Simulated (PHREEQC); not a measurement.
PHREEQC input (ion-association model, phreeqc.dat):

```
SOLUTION 1
  temp 25
  units mol/kgw
  pH 7 charge
  Cl 0.125
  Mg 0.026
  Si 1.2e-06
  N(-3) 0.073
  C(4) 9.1e-05
  Na 9.1e-05
END
```

Output (species under 1e-10 mol/kgw left out):

```
Initial solution 1.

-----------------------------Solution composition------------------------------

	Elements           Molality       Moles

	C(4)              9.100e-05   9.100e-05
	Cl                1.250e-01   1.250e-01
	Mg                2.600e-02   2.600e-02
	N(-3)             7.300e-02   7.300e-02
	Na                9.100e-05   9.100e-05
	Si                1.200e-06   1.200e-06

----------------------------Description of solution----------------------------

                                       pH  =   6.198      Charge balance
                                       pe  =   4.000
    Specific Conductance (µS/cm,  25°C)  = 13884
                        Density (g/cm³)  =   1.00033
                               Volume (L)  =   1.00605
                        Activity of water  =   0.996
                 Ionic strength (mol/kgw)  =   1.510e-01
                       Mass of water (kg)  =   1.000e+00
                 Total alkalinity (eq/kg)  =   9.100e-05
                       Total CO2 (mol/kg)  =   9.100e-05
                       Temperature (°C)  =  25.00
                  Electrical balance (eq)  =  -8.426e-18
 Percent error, 100*(Cat-|An|)/(Cat+|An|)  =  -0.00
                               Iterations  =   6
                                  Total H  = 1.113044e+02
                                  Total O  = 5.550645e+01

----------------------------Distribution of species----------------------------

                                               Log       Log       Log    mole V
   Species          Molality    Activity  Molality  Activity     Gamma  cm³/mol

   H+              7.832e-07   6.333e-07    -6.106    -6.198    -0.092      0.00
   OH-             2.183e-08   1.592e-08    -7.661    -7.798    -0.137     -3.61
   H2O             5.551e+01   9.962e-01     1.744    -0.002     0.000     18.07
C(4)          9.100e-05
   CO2             4.420e-05   4.576e-05    -4.355    -4.340     0.015     34.43
   HCO3-           4.194e-05   3.201e-05    -4.377    -4.495    -0.117     25.37
   MgHCO3+         4.831e-06   3.572e-06    -5.316    -5.447    -0.131      5.69
   MgCO3           2.083e-08   2.157e-08    -7.681    -7.666     0.015    -17.09
   CO3-2           6.985e-09   2.371e-09    -8.156    -8.625    -0.469     -3.85
   NaHCO3          1.206e-09   1.249e-09    -8.919    -8.904     0.015      1.80
Cl            1.250e-01
   Cl-             1.250e-01   9.205e-02    -0.903    -1.036    -0.133     18.40
Mg            2.600e-02
   Mg+2            2.600e-02   9.535e-03    -1.585    -2.021    -0.436    -21.01
   MgHCO3+         4.831e-06   3.572e-06    -5.316    -5.447    -0.131      5.69
   MgOH+           6.988e-08   5.445e-08    -7.156    -7.264    -0.108     (0)
   MgCO3           2.083e-08   2.157e-08    -7.681    -7.666     0.015    -17.09
N(-3)         7.300e-02
   NH4+            7.296e-02   5.162e-02    -1.137    -1.287    -0.150     18.22
   NH3             4.486e-05   4.645e-05    -4.348    -4.333     0.015     24.42
Na            9.100e-05
   Na+             9.100e-05   6.936e-05    -4.041    -4.159    -0.118     -1.00
   NaHCO3          1.206e-09   1.249e-09    -8.919    -8.904     0.015      1.80
Si            1.200e-06
   H4SiO4          1.200e-06   1.242e-06    -5.921    -5.906     0.015     52.08
   H3SiO4-         3.912e-10   2.892e-10    -9.408    -9.539    -0.131     28.31

------------------------------Saturation indices-------------------------------

  Phase               SI** log IAP   log K(298 K,   1 atm)

  Chalcedony       -2.35     -5.90   -3.55  SiO2
  Chrysotile      -12.89     19.31   32.20  Mg3Si2O5(OH)4
  CO2(g)           -2.87     -4.34   -1.47  CO2
  H2(g)           -20.45    -23.55   -3.10  H2
  H2O(g)           -1.50     -0.00    1.50  H2O
  Halite           -6.76     -5.19    1.57  NaCl
  NH3(g)           -6.13     -4.33    1.80  NH3
  O2(g)           -42.40    -45.29   -2.89  O2
  Quartz           -1.92     -5.90   -3.98  SiO2
  Sepiolite       -12.72      3.04   15.76  Mg2Si3O7.5OH:3H2O
  Sepiolite(d)    -15.62      3.04   18.66  Mg2Si3O7.5OH:3H2O
  SiO2(a)          -3.19     -5.90   -2.71  SiO2
  Talc            -13.89      7.51   21.40  Mg3Si4O10(OH)2

**For a gas, SI = log10(fugacity). Fugacity = pressure * phi / 1 atm.
  For ideal gases, phi = 1.
```

This is a speciation only: nothing precipitates in the calculation. Rows of some solids may be left out of the saturation table. The pe isn't typed and stays at its default of 4, so the indices of metals, sulfur and redox gases mean little.
